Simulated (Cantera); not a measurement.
Input: 1 mol Si3N4, 2.1 mol O2, 50 mol H2, equilibrated at 338 Torr.

These are equilibrium values from Cantera (NASA tables, ideal gas, pure condensed phases), not measurements of a reactor. Candidate condensed phases: H2O, Si, SiO2, Si2N2O, Si3N4; 35 gas species. Mutual solubility and eutectic melting of coexisting phases are not modelled. The tables hold silica as quartz up to 1696 K and as liquid above; real silica turns to tridymite and cristobalite and melts near 1996 K. Equilibrium is a limit: real reactors are often held back by kinetics, nucleation or transport.

Over these rows the condensed part is SiO2(β-quartz) + Si2N2O(s). Partial pressures as log10 of bar:

```csv
T (K),1000/T (1/K),log p SiO,log p H2,log p N2
1398,0.7153,-6.29,-0.36,-1.91
1448,0.6906,-5.64,-0.36,-1.91
1498,0.6676,-5.04,-0.36,-1.91
1548,0.6460,-4.47,-0.36,-1.91
1598,0.6258,?,-0.36,-1.91
1648,0.6068,-3.45,-0.36,-1.91
```

**Question.** Fit log p(SiO) = a + b·(1000/T) to the five rows, give the apparent enthalpy, and predict the row at 1598 K.

**Answer.** Means: 1000/T = 0.6653, log p = -4.978. Sxy = -0.181684, Sxx = 0.0069401, so b = -26.18 and a = -4.978 − (-26.18)×0.6653 = 12.44.
Apparent enthalpy: −19.145 × (-26.18) = 501 kJ/mol. With the condensed phases at unit activity, 1/3 SiO2(β-quartz) + 1/3 Si2N2O(s) = SiO(g) + 1/3 N2(g) links this pressure to the main gases: over the six rows their terms move log p by +0.00 in all, so the slope is close to that reaction's ΔH°. The five rows lie within 0.01 of the line.
Prediction at 1598 K: 12.44 + (-26.18)×0.6258 = -3.94. The computed value is -3.95, 0.01 from the line.
